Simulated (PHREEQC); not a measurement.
PHREEQC input (Pitzer model, pitzer.dat):

```
SOLUTION 1
  temp 20
  units mol/kgw
  pH 7 charge
  Cl 0.907
  Na 0.87
END
```

Output:

```
Initial solution 1.

-----------------------------Solution composition------------------------------

	Elements           Molality       Moles

	Cl                9.070e-01   9.070e-01
	Na                8.700e-01   8.700e-01

----------------------------Description of solution----------------------------

                                       pH  =   1.462      Charge balance
                                       pe  =   4.000
    Specific Conductance (µS/cm,  20°C)  = 72096
                        Density (g/cm³)  =   1.03332
                               Volume (L)  =   1.01826
                        Activity of water  =   0.970
                 Ionic strength (mol/kgw)  =   9.070e-01
                       Mass of water (kg)  =   1.000e+00
                 Total alkalinity (eq/kg)  =  -3.700e-02
                       Temperature (°C)  =  20.00
                  Electrical balance (eq)  =  -7.351e-15
 Percent error, 100*(Cat-|An|)/(Cat+|An|)  =  -0.00
                               Iterations  =  13
                         Gamma iterations  =   4
                      Osmotic coefficient  =   0.93583
                         Density of water  =   0.99820
                                  Total H  = 1.110494e+02
                                  Total O  = 5.550622e+01

----------------------------Distribution of species----------------------------

                                                    MacInnes  MacInnes
                                MacInnes       Log       Log       Log    mole V
   Species          Molality    Activity  Molality  Activity     Gamma  cm³/mol

   H+              3.700e-02   3.455e-02    -1.432    -1.462    -0.030      0.00
   OH-             3.503e-13   1.922e-13   -12.456   -12.716    -0.261     -2.51
   H2O             5.551e+01   9.699e-01     1.744    -0.013     0.000     18.05
Cl            9.070e-01
   Cl-             9.070e-01   5.518e-01    -0.042    -0.258    -0.216     18.72
Na            8.700e-01
   Na+             8.700e-01   6.243e-01    -0.060    -0.205    -0.144     -0.59

------------------------------Saturation indices-------------------------------

  Phase               SI** log IAP   log K(293 K,   1 atm)

  H2O(g)           -1.65     -0.01    1.63  H2O
  Halite           -2.03     -0.46    1.57  NaCl

**For a gas, SI = log10(fugacity). Fugacity = pressure * phi / 1 atm.
  For ideal gases, phi = 1.
```

No solid was allowed to form. Rows of some solids may be left out of the saturation table. The pe isn't typed and stays at its default of 4, so the indices of metals, sulfur and redox gases mean little.
